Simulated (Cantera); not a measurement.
Input (Python, Cantera):

```python
import numpy as np
import cantera as ct

gas = ct.Solution("gri30.yaml")
gas.TPX = 450, 36000, {'C2H4': 1, 'O2': 2, 'N2': 7.52}
flame = ct.FreeFlame(gas, width=0.082)
flame.set_refine_criteria(ratio=3, slope=0.08, curve=0.16)
flame.transport_model = "mixture-averaged"
flame.solve(loglevel=0, auto=True)
z, T = flame.grid, flame.T
thick = (T[-1] - T[0]) / np.gradient(T, z).max()
show = ['C2H4', 'O2', 'CO2', 'H2', 'C2H2', 'HCO']
print(f"laminar burning velocity  {flame.velocity[0] * 100:.3f} cm/s")
print(f"burnt temperature         {T[-1]:.1f} K")
print(f"thermal thickness         {thick * 1e3:.4f} mm")
print(f"grid points               {len(z)}")
z0 = z[flame.heat_release_rate.argmax()]
print(f"{'z/mm':>9s}{'T/K':>9s}{'u/(m/s)':>9s}" + "".join(f"{s:>11s}" for s in show))
rows = []
for k in (-3, -2, -1.5, -1, -0.5, -0.25, 0, 0.25, 0.5, 1, 2, 4, 8):
    zz = z0 + k * thick
    rows.append([k * thick, np.interp(zz, z, T), np.interp(zz, z, flame.velocity),
                 *(np.interp(zz, z, flame.X[gas.species_index(s)]) for s in show)])
    print(f"{rows[-1][0] * 1e3:9.3f}{rows[-1][1]:9.1f}{rows[-1][2]:9.3f}" + "".join(f"{x:11.3e}" for x in rows[-1][3:]))
```

It prints:

```
laminar burning velocity  157.430 cm/s
burnt temperature         2257.9 K
thermal thickness         0.6512 mm
grid points               157
     z/mm      T/K  u/(m/s)       C2H4         O2        CO2         H2       C2H2        HCO
   -1.954    450.0    1.575  9.501e-02  1.900e-01  5.007e-09  5.386e-04  3.613e-09  1.989e-14
   -1.302    450.2    1.578  9.488e-02  1.897e-01  1.445e-07  1.977e-03  9.559e-08  3.319e-12
   -0.977    451.4    1.586  9.464e-02  1.892e-01  1.287e-06  4.343e-03  8.004e-07  7.190e-11
   -0.651    465.1    1.644  9.381e-02  1.871e-01  2.254e-05  1.041e-02  1.271e-05  3.664e-09
   -0.326    710.4    2.570  8.320e-02  1.658e-01  1.068e-03  2.569e-02  5.204e-04  3.046e-06
   -0.163   1117.9    4.145  5.940e-02  1.268e-01  4.493e-03  3.632e-02  2.404e-03  5.952e-05
    0.000   1536.5    5.852  2.754e-02  7.969e-02  1.040e-02  4.564e-02  6.618e-03  1.618e-04
    0.163   1832.7    7.108  7.117e-03  4.392e-02  1.731e-02  4.955e-02  8.523e-03  1.131e-04
    0.326   2008.7    7.845  1.023e-03  2.224e-02  2.423e-02  4.915e-02  5.283e-03  5.767e-05
    0.651   2130.8    8.325  7.703e-06  5.636e-03  3.587e-02  4.768e-02  7.559e-04  8.826e-06
    1.302   2159.9    8.406  9.884e-10  1.152e-03  4.703e-02  4.956e-02  1.153e-05  2.391e-07
    2.605   2169.1    8.426  5.758e-13  7.938e-04  5.085e-02  5.126e-02  1.360e-08  1.117e-07
    5.210   2179.9    8.460  1.138e-16  6.883e-04  5.114e-02  5.154e-02  2.763e-12  1.042e-07
```

Detailed kinetics in Cantera: GRI-Mech 3.0 (53 species, 325 reactions). GRI-Mech 3.0 was tuned for natural gas; its chemistry of ethylene as a main component is partial and can be far from experiment. Burning velocities carry a grid error of a few per cent, more on coarse grids.
